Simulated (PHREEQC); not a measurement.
Dissolve 0.0086 mol KH2PO4, 0.0064 mol NaF and 0.0049 mol KCl per kg of water at 48 °C. Closed to the air; pH follows from the charge balance.

Model: ion-association model, wateq4f.dat, run in PHREEQC.

```json
[
 {"quantity": "pH", "before": "5.11", "after": "7.16"},
 {"quantity": "ionic strength (mol/kgw)", "before": "0.0200", "after": "0.0299"},
 {"quantity": "HF (mol/kgw)", "before": "9.67e-5", "after": "8.60e-7"},
 {"quantity": "NaF (mol/kgw)", "before": "1.72e-5", "after": "1.64e-5"},
 {"quantity": "HF2- (mol/kgw)", "before": "2.64e-6", "after": "2.39e-8"}
]
```

Q: What was changed between the two runs?
A) diluted 10-fold with water
B) KCl replaced by KI at the same molality
C) KH2PO4 left out
D) KH2PO4 from 0.0086 to 0.086 mol/kgw
E) KCl replaced by K2CO3 at the same molality

A: E, KCl replaced by K2CO3 at the same molality

Precipitation was switched off in this run. H3PO4, which wateq4f.dat lacks, is added to it with the constant of phreeqc.dat. Away from 25 °C the constants follow the database's enthalpies or fits; those with neither stay at their 25 °C values.
